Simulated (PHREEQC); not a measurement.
0.2 mol of Celestite (SrSO4) is brought to equilibrium with 1 kg of water holding 5.3 mmol/kgw KCl, at several temperatures. Oxygen alone is held at its pressure in air (log pO2 = -0.68). CO2 from the air is kept out. The run lets Celestite precipitate or redissolve, and no other solid.

Computed with PHREEQC (ion-association model, wateq4f.dat).

```
T (°C)  dissolved Sr (mol/kgw)  dissolved S (mol/kgw)
------  ----------------------  ---------------------
0                     0.000664               0.000664
10                    0.000736               0.000736
20                    0.000754               0.000754
30                    0.000742               0.000742
40                    0.000715               0.000715
50                    0.000681               0.000681
60                    0.000644               0.000644
70                    0.000603               0.000603
80                    0.000556               0.000556
90                    0.000499               0.000499
100                   0.000433               0.000433
```

At this temperature some constants are extrapolated from 25 °C, and those without enthalpy data are left unchanged.
